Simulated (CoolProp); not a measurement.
CF3OCH3 (HFE-143m) along the isobar 3.97 MPa: density (kg/m³) from the reference equation and from simpler models built on Tc = 104.8 °C, pc = 3.645 MPa, ω = 0.289; each cubic takes its own stable root.

Computed with CoolProp (reference Helmholtz-energy equation of state, Akasaka 2012).

| T (°C) | phase | reference | van der Waals | Redlich-Kwong | Soave-Redlich-Kwong | Peng-Robinson |
|---|---|---|---|---|---|---|
| 7.95 | liquid | 1161 | 662.8 | 939.9 | 980.4 | 1108 |
| 27.85 | liquid | 1102 | 632.5 | 883.6 | 924.3 | 1045 |
| 47.65 | liquid | 1035 | 598.0 | 819.6 | 858.3 | 970.6 |
| 67.45 | liquid | 955.8 | 556.6 | 743.2 | 777.2 | 877.3 |
| 87.35 | liquid | 850.1 | 501.8 | 643.4 | 667.5 | 749.2 |
| 107.15 | supercritical | 610.0 | 403.9 | 458.2 | 446.5 | 487.2 |
| 127.05 | supercritical | 208.7 | 207.3 | 206.9 | 196.6 | 206.7 |
| 146.85 | supercritical | 168.2 | 170.4 | 169.2 | 160.9 | 167.9 |
